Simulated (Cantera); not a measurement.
## Stirred combustor or abatement burner

A perfectly stirred reactor is fed with CH4 : O2 : N2 = 1 : 2.11 : 6.32 (molar parts), equivalence ratio 0.95, at 0.217 atm; it is adiabatic with a 375 K inlet, and is followed from long to short residence time, starting on the burning branch (τ in s: 0.34, 0.14, 0.061, 0.026, 0.011, 0.0046, 0.0019, 0.00081, 0.00034, 0.00014, 6.1e-05).

Computed with Cantera and GRI-Mech 3.0 (53 species, 325 reactions).

| τ (s) | T (K) | x CH4 | x O2 | x H2O2 | x CH2O | x H | x N2O | x HO2 |
|---|---|---|---|---|---|---|---|---|
| 0.34 | 2316 | 1.53e-6 | 0.0204 | 5.88e-8 | 2.75e-7 | 0.00228 | 1.05e-7 | 1.42e-6 |
| 0.14 | 2302 | 3.45e-6 | 0.0215 | 5.68e-8 | 6.15e-7 | 0.00262 | 9.40e-8 | 1.43e-6 |
| 0.061 | 2273 | 7.02e-6 | 0.0231 | 5.42e-8 | 1.22e-6 | 0.00332 | 7.62e-8 | 1.43e-6 |
| 0.026 | 2221 | 1.39e-5 | 0.0255 | 5.39e-8 | 2.31e-6 | 0.00474 | 5.59e-8 | 1.48e-6 |
| 0.011 | 2150 | 2.76e-5 | 0.0283 | 6.09e-8 | 4.25e-6 | 0.00712 | 4.11e-8 | 1.71e-6 |
| 0.0046 | 2069 | 5.73e-5 | 0.0312 | 7.71e-8 | 8.13e-6 | 0.0104 | 3.28e-8 | 2.23e-6 |
| 0.0019 | 1989 | 0.000128 | 0.0342 | 1.02e-7 | 1.67e-5 | 0.0139 | 2.84e-8 | 3.11e-6 |
| 0.00081 | 1921 | 0.000300 | 0.0374 | 1.33e-7 | 3.61e-5 | 0.0165 | 2.59e-8 | 4.63e-6 |
| 0.00034 | 1857 | 0.000799 | 0.0429 | 1.73e-7 | 8.89e-5 | 0.0170 | 2.38e-8 | 8.57e-6 |
| 0.00014 | 1717 | 0.00448 | 0.0648 | 3.43e-7 | 0.000390 | 0.00990 | 1.62e-8 | 4.68e-5 |
| 6.1e-5 | 375 | 0.106 | 0.224 | <1e-12 | <1e-12 | <1e-12 | <1e-12 | <1e-12 |
x: mole fraction; the columns are a selection and need not sum to one.
